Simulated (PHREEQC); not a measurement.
PHREEQC input (Pitzer model, pitzer.dat):

```
SOLUTION 1
  temp 25
  units mol/kgw
  pH 7 charge
  Br 7.8
  Ca 3.9
  B 0.0084
  Na 0.0042
  Si 0.0012
END
```

Output (species under 1e-12 mol/kgw left out):

```
Initial solution 1.

-----------------------------Solution composition------------------------------

	Elements           Molality       Moles

	B                 8.400e-03   8.400e-03
	Br                7.800e+00   7.800e+00
	Ca                3.900e+00   3.900e+00
	Na                4.200e-03   4.200e-03
	Si                1.200e-03   1.200e-03

----------------------------Description of solution----------------------------

                                       pH  =   5.289      Charge balance
                                       pe  =   4.000
    Specific Conductance (µS/cm,  25°C)  = 135150
                        Density (g/cm³)  =   1.53291
                               Volume (L)  =   1.16143
                        Activity of water  =   0.604
                 Ionic strength (mol/kgw)  =   1.170e+01
                       Mass of water (kg)  =   1.000e+00
                 Total alkalinity (eq/kg)  =   4.200e-03
                       Temperature (°C)  =  25.00
                  Electrical balance (eq)  =   2.428e-11
 Percent error, 100*(Cat-|An|)/(Cat+|An|)  =   0.00
                               Iterations  =  20
                         Gamma iterations  =   8
                      Osmotic coefficient  =   2.39289
                         Density of water  =   0.99704
                                  Total H  = 1.110466e+02
                                  Total O  = 5.554041e+01

----------------------------Distribution of species----------------------------

                                                    MacInnes  MacInnes
                                MacInnes       Log       Log       Log    mole V
   Species          Molality    Activity  Molality  Activity     Gamma  cm³/mol

   OH-             3.723e-07   1.190e-09    -6.429    -8.924    -2.495     11.85
   H+              6.516e-08   5.135e-06    -7.186    -5.289     1.897      0.00
   H2O             5.551e+01   6.036e-01     1.744    -0.219     0.000     18.07
B             8.400e-03
   B(OH)3          4.206e-03   4.202e-03    -2.376    -2.376    -0.000     39.23
   CaB(OH)4+       4.187e-03   3.617e-03    -2.378    -2.442    -0.064     (0)
   B(OH)4-         7.289e-06   2.849e-07    -5.137    -6.545    -1.408     (0)
   B3O3(OH)4-      3.016e-08   1.176e-09    -7.521    -8.930    -1.409     (0)
   B4O5(OH)4-2     1.015e-10   3.950e-15    -9.994   -14.403    -4.410     (0)
Br            7.800e+00
   Br-             7.800e+00   9.621e+00     0.892     0.983     0.091     26.34
Ca            3.900e+00
   Ca+2            3.896e+00   2.842e+02     0.591     2.454     1.863    -12.13
   CaB(OH)4+       4.187e-03   3.617e-03    -2.378    -2.442    -0.064     (0)
Na            4.200e-03
   Na+             4.200e-03   4.380e-02    -2.377    -1.359     1.018      2.31
Si            1.200e-03
   H4SiO4          1.194e-03   7.633e-03    -2.923    -2.117     0.806     52.08
   H3SiO4-         5.608e-06   2.192e-07    -5.251    -6.659    -1.408     31.17
   H2SiO4-2        7.452e-11   2.904e-15   -10.128   -14.537    -4.409     (0)

------------------------------Saturation indices-------------------------------

  Phase               SI** log IAP   log K(298 K,   1 atm)

  Borax           -15.20     -2.74   12.46  Na2(B4O5(OH)4):8H2O
  Boric_acid,s     -2.35     -2.38   -0.03  B(OH)3
  Chalcedony        1.87     -1.68   -3.55  SiO2
  H2O(g)           -1.72     -0.22    1.50  H2O
  NaB5O8:5H2O     -13.41     -7.51    5.89  NaB5O8:5H2O
  NaBO2:4H2O       -8.67      0.90    9.57  NaBO2:4H2O
  Portlandite     -10.21    -15.40   -5.19  Ca(OH)2
  Quartz            2.30     -1.68   -3.98  SiO2
  SiO2(a)           0.98     -1.68   -2.66  SiO2

**For a gas, SI = log10(fugacity). Fugacity = pressure * phi / 1 atm.
  For ideal gases, phi = 1.
```

Precipitation was switched off in this run. The solution is supersaturated, for example in SiO2(a), so a real one may precipitate; this is no full list. Complexes and solids missing from the database can't appear. In brines, pH and single-ion activities rest on the MacInnes convention. Rows of some solids may be left out of the saturation table. The pe isn't typed and stays at its default of 4, so the indices of metals, sulfur and redox gases mean little.
